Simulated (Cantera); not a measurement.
What does this Cantera script print?

```python
import numpy as np
import cantera as ct

gas_names = [...]  # 121 gases of nasa_gas.yaml made of Al, C, H, O
cond_names = """
    AL(cr) AL(L) AL2O3(a) AL2O3(L) C(gr) C6H6(L) C7H8(L) C8H18(L),n-octa H2O(s) H2O(L)
""".split()


# ... load() reads the species with a 1 bar reference pressure and builds the phases ...
atoms = {
    'Al': {'AL': 1},
    'H2O': {'H': 2, 'O': 1},
    'CO': {'C': 1, 'O': 1},
}
top_T = {'C(gr)': 4500}  # K; cautious upper limits of use, not melting points


# ... equilibrate(T, P, feed) seeds the gas with the atoms and calls Mixture.equilibrate('TP', solver="vcs", rtol=1e-11, max_steps=5000) ...
results = []
feed = {'Al': 1, 'H2O': 6.6, 'CO': 27}  # mol
for P in [10, 35, 120, 440, 1600, 5500, 19000, 68000, 240000, 850000, 3000000]:
    for T in [798, 898, 998, 1098, 1198, 1298, 1398, 1498, 1598, 1698, 1798, 1898]:
        mix = equilibrate(T, P, feed)
        results.append((T, P, feed, dict(zip(mix.species_names, mix.species_moles))))

for T, P, feed, n in results:
    print(f"{T:7g} {P:10.4g}  " + (" + ".join(c for c in cond_names if n.get(c, 0) > 1e-12) or "gas only"))
```

It prints:

```
    798         10  AL2O3(a)
    898         10  AL2O3(a)
    998         10  AL2O3(a)
   1098         10  AL2O3(a)
   1198         10  AL2O3(a)
   1298         10  AL2O3(a)
   1398         10  AL2O3(a)
   1498         10  AL2O3(a)
   1598         10  AL2O3(a)
   1698         10  AL2O3(a)
   1798         10  AL2O3(a)
   1898         10  AL2O3(a)
    798         35  AL2O3(a)
    898         35  AL2O3(a)
    998         35  AL2O3(a)
   1098         35  AL2O3(a)
   1198         35  AL2O3(a)
   1298         35  AL2O3(a)
   1398         35  AL2O3(a)
   1498         35  AL2O3(a)
   1598         35  AL2O3(a)
   1698         35  AL2O3(a)
   1798         35  AL2O3(a)
   1898         35  AL2O3(a)
    798        120  AL2O3(a)
    898        120  AL2O3(a)
    998        120  AL2O3(a)
   1098        120  AL2O3(a)
   1198        120  AL2O3(a)
   1298        120  AL2O3(a)
   1398        120  AL2O3(a)
   1498        120  AL2O3(a)
   1598        120  AL2O3(a)
   1698        120  AL2O3(a)
   1798        120  AL2O3(a)
   1898        120  AL2O3(a)
    798        440  AL2O3(a) + C(gr)
    898        440  AL2O3(a)
    998        440  AL2O3(a)
   1098        440  AL2O3(a)
   1198        440  AL2O3(a)
   1298        440  AL2O3(a)
   1398        440  AL2O3(a)
   1498        440  AL2O3(a)
   1598        440  AL2O3(a)
   1698        440  AL2O3(a)
   1798        440  AL2O3(a)
   1898        440  AL2O3(a)
    798       1600  AL2O3(a) + C(gr)
    898       1600  AL2O3(a)
    998       1600  AL2O3(a)
   1098       1600  AL2O3(a)
   1198       1600  AL2O3(a)
   1298       1600  AL2O3(a)
   1398       1600  AL2O3(a)
   1498       1600  AL2O3(a)
   1598       1600  AL2O3(a)
   1698       1600  AL2O3(a)
   1798       1600  AL2O3(a)
   1898       1600  AL2O3(a)
    798       5500  AL2O3(a) + C(gr)
    898       5500  AL2O3(a) + C(gr)
    998       5500  AL2O3(a)
   1098       5500  AL2O3(a)
   1198       5500  AL2O3(a)
   1298       5500  AL2O3(a)
   1398       5500  AL2O3(a)
   1498       5500  AL2O3(a)
   1598       5500  AL2O3(a)
   1698       5500  AL2O3(a)
   1798       5500  AL2O3(a)
   1898       5500  AL2O3(a)
    798    1.9e+04  AL2O3(a) + C(gr)
    898    1.9e+04  AL2O3(a) + C(gr)
    998    1.9e+04  AL2O3(a)
   1098    1.9e+04  AL2O3(a)
   1198    1.9e+04  AL2O3(a)
   1298    1.9e+04  AL2O3(a)
   1398    1.9e+04  AL2O3(a)
   1498    1.9e+04  AL2O3(a)
   1598    1.9e+04  AL2O3(a)
   1698    1.9e+04  AL2O3(a)
   1798    1.9e+04  AL2O3(a)
   1898    1.9e+04  AL2O3(a)
    798    6.8e+04  AL2O3(a) + C(gr)
    898    6.8e+04  AL2O3(a) + C(gr)
    998    6.8e+04  AL2O3(a) + C(gr)
   1098    6.8e+04  AL2O3(a)
   1198    6.8e+04  AL2O3(a)
   1298    6.8e+04  AL2O3(a)
   1398    6.8e+04  AL2O3(a)
   1498    6.8e+04  AL2O3(a)
   1598    6.8e+04  AL2O3(a)
   1698    6.8e+04  AL2O3(a)
   1798    6.8e+04  AL2O3(a)
   1898    6.8e+04  AL2O3(a)
    798    2.4e+05  AL2O3(a) + C(gr)
    898    2.4e+05  AL2O3(a) + C(gr)
    998    2.4e+05  AL2O3(a) + C(gr)
   1098    2.4e+05  AL2O3(a)
   1198    2.4e+05  AL2O3(a)
   1298    2.4e+05  AL2O3(a)
   1398    2.4e+05  AL2O3(a)
   1498    2.4e+05  AL2O3(a)
   1598    2.4e+05  AL2O3(a)
   1698    2.4e+05  AL2O3(a)
   1798    2.4e+05  AL2O3(a)
   1898    2.4e+05  AL2O3(a)
    798    8.5e+05  AL2O3(a) + C(gr)
    898    8.5e+05  AL2O3(a) + C(gr)
    998    8.5e+05  AL2O3(a) + C(gr)
   1098    8.5e+05  AL2O3(a) + C(gr)
   1198    8.5e+05  AL2O3(a)
   1298    8.5e+05  AL2O3(a)
   1398    8.5e+05  AL2O3(a)
   1498    8.5e+05  AL2O3(a)
   1598    8.5e+05  AL2O3(a)
   1698    8.5e+05  AL2O3(a)
   1798    8.5e+05  AL2O3(a)
   1898    8.5e+05  AL2O3(a)
    798      3e+06  AL2O3(a) + C(gr)
    898      3e+06  AL2O3(a) + C(gr)
    998      3e+06  AL2O3(a) + C(gr)
   1098      3e+06  AL2O3(a) + C(gr)
   1198      3e+06  AL2O3(a) + C(gr)
   1298      3e+06  AL2O3(a)
   1398      3e+06  AL2O3(a)
   1498      3e+06  AL2O3(a)
   1598      3e+06  AL2O3(a)
   1698      3e+06  AL2O3(a)
   1798      3e+06  AL2O3(a)
   1898      3e+06  AL2O3(a)
```

Method: chemical equilibrium by Gibbs-energy minimisation in Cantera with the NASA 1993 tables (ideal gas, pure condensed phases). Gases not in the tables: Al(OH)3.
